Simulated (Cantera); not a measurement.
A freely propagating, adiabatic, planar premixed flame of C2H4 : O2 : N2 = 1 : 2 : 5.6 (molar parts), equivalence ratio 1.5, unburnt at 500 K and 200000 Pa; mixture-averaged transport, grid criteria slope 0.08 and curve 0.16, no radiation.

Detailed kinetics in Cantera: GRI-Mech 3.0 (53 species, 325 reactions). GRI-Mech 3.0 was tuned for natural gas; its chemistry of ethylene as a main component is partial and can be far from experiment. Burning velocities carry a grid error of a few per cent, more on coarse grids.

Question: What does this change do: inlet temperature 500 to 650 K?

Answer: 
```
quantity                    before      after
------------------------  --------  ---------
laminar burning velocity  225 cm/s   355 cm/s
thermal thickness         0.100 mm  0.0981 mm
peak x(HO2)                0.00136    0.00148
peak x(CH2)               0.000299   0.000358
peak x(CH2O)               0.00325    0.00336
peak x(O)                  0.00154    0.00213
```

Question: What does this change do: inlet temperature 500 to 675 K?

Answer: 
```tsv
quantity	before	after
laminar burning velocity	225 cm/s	381 cm/s
thermal thickness	0.100 mm	0.0979 mm
peak x(HO2)	0.00136	0.00150
peak x(CH2)	0.000299	0.000368
peak x(CH2O)	0.00325	0.00338
peak x(O)	0.00154	0.00224
```
